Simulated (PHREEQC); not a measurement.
PHREEQC input (Pitzer model, pitzer.dat):

```
SOLUTION 1
  temp 25
  units mol/kgw
  pH 7 charge
  K 0.28
  Si 1e-05
END
```

Output (species under 1e-10 mol/kgw left out):

```
Initial solution 1.

-----------------------------Solution composition------------------------------

	Elements           Molality       Moles

	K                 2.800e-01   2.800e-01
	Si                1.000e-05   1.000e-05

----------------------------Description of solution----------------------------

                                       pH  =  13.331      Charge balance
                                       pe  =   4.000
    Specific Conductance (µS/cm,  25°C)  = 57984
                        Density (g/cm³)  =   1.01099
                               Volume (L)  =   1.00467
                        Activity of water  =   0.991
                 Ionic strength (mol/kgw)  =   2.800e-01
                       Mass of water (kg)  =   1.000e+00
                 Total alkalinity (eq/kg)  =   2.800e-01
                       Temperature (°C)  =  25.00
                  Electrical balance (eq)  =   3.345e-13
 Percent error, 100*(Cat-|An|)/(Cat+|An|)  =   0.00
                               Iterations  =  19
                         Gamma iterations  =   3
                      Osmotic coefficient  =   0.94106
                         Density of water  =   0.99704
                                  Total H  = 1.112924e+02
                                  Total O  = 5.578624e+01

----------------------------Distribution of species----------------------------

                                                    MacInnes  MacInnes
                                MacInnes       Log       Log       Log    mole V
   Species          Molality    Activity  Molality  Activity     Gamma  cm³/mol

   OH-             2.800e-01   2.149e-01    -0.553    -0.668    -0.115     -3.33
   H2O             5.551e+01   9.906e-01     1.744    -0.004     0.000     18.07
K             2.800e-01
   K+              2.800e-01   2.012e-01    -0.553    -0.696    -0.144      9.41
Si            1.000e-05
   H2SiO4-2        8.672e-06   1.261e-06    -5.062    -5.899    -0.838     (0)
   H3SiO4-         1.328e-06   8.646e-07    -5.877    -6.063    -0.186     28.44
   H4SiO4          2.690e-10   2.735e-10    -9.570    -9.563     0.007     52.08

------------------------------Saturation indices-------------------------------

  Phase               SI** log IAP   log K(298 K,   1 atm)

  Chalcedony       -6.00     -9.55   -3.55  SiO2
  H2O(g)           -1.51     -0.00    1.50  H2O
  Quartz           -5.57     -9.55   -3.98  SiO2
  SiO2(a)          -6.89     -9.55   -2.66  SiO2

**For a gas, SI = log10(fugacity). Fugacity = pressure * phi / 1 atm.
  For ideal gases, phi = 1.
```

This is a speciation only: nothing precipitates in the calculation. Species that the database lacks are ignored. Rows of some solids may be left out of the saturation table. The pe isn't typed and stays at its default of 4, so the indices of metals, sulfur and redox gases mean little.
